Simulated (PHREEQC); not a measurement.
PHREEQC input (ion-association model, wateq4f.dat):

```
SOLUTION 1
  temp 35
  units mol/kgw
  pH 7 charge
  Cl 0.011
  Pb 0.0055
  N(5) 0.0049
  K 0.0049
  S(6) 0.0027
  Na 0.0054
END
```

Output (species under 1e-08 mol/kgw left out):

```
Initial solution 1.

-----------------------------Solution composition------------------------------

	Elements           Molality       Moles

	Cl                1.100e-02   1.100e-02
	K                 4.900e-03   4.900e-03
	N(5)              4.900e-03   4.900e-03
	Na                5.400e-03   5.400e-03
	Pb                5.500e-03   5.500e-03
	S(6)              2.700e-03   2.700e-03

----------------------------Description of solution----------------------------

                                       pH  =   5.208      Charge balance
                                       pe  =   4.000
                        Activity of water  =   0.999
                 Ionic strength (mol/kgw)  =   2.327e-02
                       Mass of water (kg)  =   1.000e+00
                 Total alkalinity (eq/kg)  =  -1.979e-17
                       Temperature (°C)  =  35.00
                  Electrical balance (eq)  =  -3.531e-15
 Percent error, 100*(Cat-|An|)/(Cat+|An|)  =  -0.00
                               Iterations  =   8
                                  Total H  = 1.110124e+02
                                  Total O  = 5.553172e+01

----------------------------Distribution of species----------------------------

                                               Log       Log       Log    mole V
   Species          Molality    Activity  Molality  Activity     Gamma  cm³/mol

   H+              7.025e-06   6.197e-06    -5.153    -5.208    -0.055      0.00
   H2O             5.551e+01   9.995e-01     1.744    -0.000     0.000     18.12
Cl            1.100e-02
   Cl-             1.003e-02   8.597e-03    -1.999    -2.066    -0.067     (0)
   PbCl+           9.502e-04   8.179e-04    -3.022    -3.087    -0.065     (0)
   PbCl2           9.252e-06   9.302e-06    -5.034    -5.031     0.002     (0)
   PbCl3-          7.834e-08   6.743e-08    -7.106    -7.171    -0.065     (0)
K             4.900e-03
   K+              4.863e-03   4.168e-03    -2.313    -2.380    -0.067     (0)
   KSO4-           3.682e-05   3.190e-05    -4.434    -4.496    -0.062     (0)
N(5)          4.900e-03
   NO3-            4.769e-03   4.070e-03    -2.322    -2.390    -0.069     (0)
   PbNO3+          1.315e-04   1.132e-04    -3.881    -3.946    -0.065     (0)
Na            5.400e-03
   Na+             5.374e-03   4.636e-03    -2.270    -2.334    -0.064     (0)
   NaSO4-          2.623e-05   2.273e-05    -4.581    -4.643    -0.062     (0)
Pb            5.500e-03
   Pb+2            3.424e-03   1.880e-03    -2.465    -2.726    -0.260     (0)
   PbSO4           9.676e-04   9.728e-04    -3.014    -3.012     0.002     (0)
   PbCl+           9.502e-04   8.179e-04    -3.022    -3.087    -0.065     (0)
   PbNO3+          1.315e-04   1.132e-04    -3.881    -3.946    -0.065     (0)
   PbCl2           9.252e-06   9.302e-06    -5.034    -5.031     0.002     (0)
   Pb(SO4)2-2      8.555e-06   4.697e-06    -5.068    -5.328    -0.260     (0)
   PbOH+           6.868e-06   5.912e-06    -5.163    -5.228    -0.065     (0)
   Pb2OH+3         9.589e-07   2.488e-07    -6.018    -6.604    -0.586     (0)
   PbCl3-          7.834e-08   6.743e-08    -7.106    -7.171    -0.065     (0)
S(6)          2.700e-03
   SO4-2           1.651e-03   9.201e-04    -2.782    -3.036    -0.254     (0)
   PbSO4           9.676e-04   9.728e-04    -3.014    -3.012     0.002     (0)
   KSO4-           3.682e-05   3.190e-05    -4.434    -4.496    -0.062     (0)
   NaSO4-          2.623e-05   2.273e-05    -4.581    -4.643    -0.062     (0)
   Pb(SO4)2-2      8.555e-06   4.697e-06    -5.068    -5.328    -0.260     (0)
   HSO4-           8.069e-07   6.954e-07    -6.093    -6.158    -0.065     (0)

------------------------------Saturation indices-------------------------------

  Phase               SI** log IAP   log K(308 K,   1 atm)

  Anglesite         1.98     -5.76   -7.74  PbSO4
  Cotunnite        -2.22     -6.86   -4.64  PbCl2
  H2(g)           -18.42    -21.61   -3.19  H2
  H2O(g)           -1.26     -0.00    1.26  H2O
  Halite           -6.00     -4.40    1.60  NaCl
  Larnakite         2.36      1.93   -0.43  PbO:PbSO4
  Litharge         -4.64      7.69   12.33  PbO
  Massicot         -4.82      7.69   12.51  PbO
  Minium          -29.76     41.48   71.25  Pb3O4
  Mirabilite       -7.04     -7.71   -0.66  Na2SO4:10H2O
  O2(g)           -43.09    -46.04   -2.96  O2
  Pb(OH)2          -0.13      7.69    7.82  Pb(OH)2
  Pb2O(OH)2       -10.82     15.38   26.20  PbO:Pb(OH)2
  Pb2O3           -27.25     33.79   61.04  Pb2O3
  Pb3O2SO4         -0.29      9.62    9.91  PbSO4:2PbO
  Pb4(OH)6SO4      -3.79     17.31   21.10  Pb4(OH)6SO4
  Pb4O3SO4         -3.96     17.31   21.27  PbSO4:3PbO
  PbMetal         -15.01    -10.73    4.28  Pb
  PbO:0.3H2O       -5.29      7.69   12.98  PbO:0.33H2O
  Plattnerite     -21.51     26.11   47.62  PbO2
  Thenardite       -7.51     -7.70   -0.19  Na2SO4

**For a gas, SI = log10(fugacity). Fugacity = pressure * phi / 1 atm.
  For ideal gases, phi = 1.
```

No solid was allowed to form. Examples of supersaturated solids here: Anglesite, Larnakite. Others may be too. Species that the database lacks are ignored. Rows of some solids may be left out of the saturation table. The pe isn't typed and stays at its default of 4, so the indices of metals, sulfur and redox gases mean little. Solids whose constants lack an enthalpy keep their 25 °C log K in the table.
